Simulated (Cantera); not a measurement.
An isothermal, constant-pressure homogeneous reactor starts with C2H4 : O2 : N2 = 0.0053 : 0.0054 : 1 (molar parts), equivalence ratio 2.9, at 1150 K and 1000000 Pa.

Detailed kinetics in Cantera: GRI-Mech 3.0 (53 species, 325 reactions). GRI-Mech 3.0 was tuned for natural gas; its chemistry of ethylene as a main component is partial and can be far from experiment.

**Question.** Predict: x(C2H4) at 100 s; x(CO) at 100 s; x(H2O) at 100 s.

**Answer.** 
- x(C2H4) at 100 s: 0.000605 (gas-phase equilibrium 2.03e-10)
- x(CO) at 100 s: 0.00587 (gas-phase equilibrium 0.0103)
- x(H2O) at 100 s: 0.00315 (gas-phase equilibrium 0.000113)
